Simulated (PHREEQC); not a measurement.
Acid mine or pickling water: an equilibrium model

Model water analysis in mg/L, 25 °C, pH 2.53, pe 9.3: Na 57.4; K 14.1; Ca 239; Mg 69; Cl 31; S(6) as SO4 1030; Zn 1.14; B 0.334; N(5) as NO3 2.63.

Cl is adjusted to close the charge balance.
Valence states are taken as typed.

Computed with PHREEQC (ion-association model, wateq4f.dat).

Q: Give the saturation index SI = log(IAP/K) of Epsomite (MgSO4:7H2O), Gypsum (CaSO4:2H2O), Goslarite (ZnSO4:7H2O), before anything precipitates. Which could form?

A: Epsomite -3.28; Gypsum -0.51; Goslarite -5.68. All of them are undersaturated. (pH 2.53.)

A positive SI says that a solid can form, not how fast.
